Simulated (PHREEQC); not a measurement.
Part of a PHREEQC output (ion-association model, wateq4f.dat) (species under 1e-09 mol/kgw left out):

```
Initial solution 1.

-----------------------------Solution composition------------------------------

	Elements           Molality       Moles

	Cl                7.164e-02   7.164e-02
	Cu(2)             2.700e-03   2.700e-03
	N(5)              5.400e-03   5.400e-03
	Na                7.100e-02   7.100e-02
	Pb                3.200e-04   3.200e-04

----------------------------Description of solution----------------------------

                                       pH  =   5.162      Charge balance
                                       pe  =   4.000
                        Activity of water  =   0.997
                 Ionic strength (mol/kgw)  =   7.927e-02
                       Mass of water (kg)  =   1.000e+00
                 Total alkalinity (eq/kg)  =   8.860e-12
                       Temperature (°C)  =  25.00
                  Electrical balance (eq)  =   1.506e-11
 Percent error, 100*(Cat-|An|)/(Cat+|An|)  =   0.00
                               Iterations  =   9
                                  Total H  = 1.110124e+02
                                  Total O  = 5.552242e+01

----------------------------Distribution of species----------------------------

                                               Log       Log       Log    mole V
   Species          Molality    Activity  Molality  Activity     Gamma  cm³/mol

   H+              8.257e-06   6.894e-06    -5.083    -5.162    -0.078      0.00
   OH-             1.859e-09   1.448e-09    -8.731    -8.839    -0.108     (0)
   H2O             5.551e+01   9.974e-01     1.744    -0.001     0.000     18.07
Cl            7.164e-02
   Cl-             7.124e-02   5.565e-02    -1.147    -1.255    -0.107     (0)
   CuCl+           2.024e-04   1.590e-04    -3.694    -3.799    -0.105     (0)
   PbCl+           1.598e-04   1.270e-04    -3.796    -3.896    -0.100     (0)
   PbCl2           1.100e-05   1.120e-05    -4.959    -4.951     0.008     (0)
   CuCl2           4.666e-06   4.752e-06    -5.331    -5.323     0.008     (0)
   PbCl3-          6.231e-07   4.950e-07    -6.205    -6.305    -0.100     (0)
   PbCl4-2         3.310e-08   1.319e-08    -7.480    -7.880    -0.400     (0)
   CuCl3-          1.194e-09   9.383e-10    -8.923    -9.028    -0.105     (0)
Cu(2)         2.700e-03
   Cu+2            2.485e-03   1.062e-03    -2.605    -2.974    -0.369     (0)
   CuCl+           2.024e-04   1.590e-04    -3.694    -3.799    -0.105     (0)
   CuCl2           4.666e-06   4.752e-06    -5.331    -5.323     0.008     (0)
   Cu2(OH)2+2      2.591e-06   1.032e-06    -5.586    -5.986    -0.400     (0)
   CuOH+           1.955e-06   1.536e-06    -5.709    -5.814    -0.105     (0)
   Cu(OH)2         4.559e-07   4.643e-07    -6.341    -6.333     0.008     (0)
   CuCl3-          1.194e-09   9.383e-10    -8.923    -9.028    -0.105     (0)
N(5)          5.400e-03
   NO3-            5.396e-03   4.165e-03    -2.268    -2.380    -0.112     (0)
   PbNO3+          4.445e-06   3.531e-06    -5.352    -5.452    -0.100     (0)
Na            7.100e-02
   Na+             7.100e-02   5.654e-02    -1.149    -1.248    -0.099     (0)
Pb            3.200e-04
   PbCl+           1.598e-04   1.270e-04    -3.796    -3.896    -0.100     (0)
   Pb+2            1.439e-04   5.732e-05    -3.842    -4.242    -0.400     (0)
   PbCl2           1.100e-05   1.120e-05    -4.959    -4.951     0.008     (0)
   PbNO3+          4.445e-06   3.531e-06    -5.352    -5.452    -0.100     (0)
   PbCl3-          6.231e-07   4.950e-07    -6.205    -6.305    -0.100     (0)
   PbOH+           2.035e-07   1.617e-07    -6.691    -6.791    -0.100     (0)
   PbCl4-2         3.310e-08   1.319e-08    -7.480    -7.880    -0.400     (0)
   Pb2OH+3         1.645e-09   2.075e-10    -8.784    -9.683    -0.899     (0)

------------------------------Saturation indices-------------------------------

  Phase               SI** log IAP   log K(298 K,   1 atm)

  Atacamite         0.94      8.28    7.34  Cu2(OH)3Cl
  Cotunnite        -1.98     -6.75   -4.77  PbCl2
  Cu(OH)2          -1.29      7.35    8.64  Cu(OH)2
  Cu2(OH)3NO3      -2.09      7.15    9.24  Cu2(OH)3NO3
  H2(g)           -18.32    -21.47   -3.15  H2
  H2O(g)           -1.51     -0.00    1.51  H2O
  Halite           -4.08     -2.50    1.58  NaCl
  Litharge         -6.64      6.08   12.72  PbO
  Massicot         -6.83      6.08   12.91  PbO
  Melanothallite   -9.21     -5.48    3.73  CuCl2
  Minium          -37.13     36.56   73.69  Pb3O4
  O2(g)           -46.54    -49.44   -2.89  O2
  Pb(OH)2          -2.07      6.08    8.15  Pb(OH)2
  Pb2O(OH)2       -14.04     12.16   26.20  PbO:Pb(OH)2
  Pb2O3           -30.56     30.48   61.04  Pb2O3
  PbMetal         -16.51    -12.24    4.27  Pb
  PbO:0.3H2O       -6.90      6.08   12.98  PbO:0.33H2O
  Plattnerite     -24.90     24.40   49.30  PbO2
  Tenorite         -0.27      7.35    7.62  CuO

**For a gas, SI = log10(fugacity). Fugacity = pressure * phi / 1 atm.
  For ideal gases, phi = 1.
```

Problem. What share of the Pb does its main species hold, and what mean charge does dissolved Pb carry?

Solution. PbCl+ holds 50 % of the Pb; over all its species the charge per Pb is 1.41.

This is a speciation only: nothing precipitates in the calculation. The solution is supersaturated, for example in Atacamite, so a real one may precipitate; this is no full list. Complexes and solids missing from the database can't appear. Rows of some solids may be left out of the saturation table. The pe isn't typed and stays at its default of 4, so the indices of metals, sulfur and redox gases mean little.
